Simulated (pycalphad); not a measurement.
Effect of Si content in Ti-Si

CALPHAD calculation (pycalphad, COST 507 light-alloy database (1999)), 1 atm. These are 1990s assessments: newer ones move some temperatures and phases. Amounts are mole fractions of atoms.

```tsv
alloy	liquidus (K)	first solid	solidus (K)	phases at 1000 K
Ti-15.52Si (at.%)	1726	SI3TI5	1613	SITI3 0.61, hcp 0.39
Ti-62.1Si (at.%)	(withheld)	(withheld)	(withheld)	(withheld)
Ti-93.15Si (at.%)	1674	diamond (Si)	1604	diamond (Si) 0.79, SI2TI 0.21
```

Problem. Complete the blanks.

Solution. 
- Ti-62.1Si (at.%), liquidus (K): 1796
- Ti-62.1Si (at.%), first solid: SITI
- Ti-62.1Si (at.%), solidus (K): 1747
- Ti-62.1Si (at.%), phases at 1000 K: SI2TI 0.73, SITI 0.27

Database names, with the compositions (at.%) that they take in these runs: SI3TI5: Ti 64 Si 36; SITI3: Ti 75 Si 25; SI2TI: Si 67 Ti 33; SITI: Ti 50 Si 50.
